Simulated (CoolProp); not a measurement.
The fluid at 392.05 K and 0.213 MPa is throttled through a valve to 0.104 MPa with no heat exchange. The same conditions are run with several fluids, on thermodynamics alone (safety and materials aside).

Values from CoolProp's reference Helmholtz-energy equation of state of each fluid (R1123: Akasaka 2020; sulfur hexafluoride: Guder 2009; hydrogen sulfide: Lemmon 2006; R245fa: Akasaka 2015; n-pentane: Thol 2019).

### Question
Rank R1123, sulfur hexafluoride, hydrogen sulfide, R245fa, n-pentane by temperature change (K), highest first.

### Answer
sulfur hexafluoride (-0.5), R1123 (-0.7), hydrogen sulfide (-1.0), R245fa (-1.2), n-pentane (-1.6)

| fluid | final density (kg/m³) |
|---|---|
| R1123 | 2.63 |
| sulfur hexafluoride | 4.69 |
| hydrogen sulfide | 1.09 |
| R245fa | 4.35 |
| n-pentane | 2.36 |
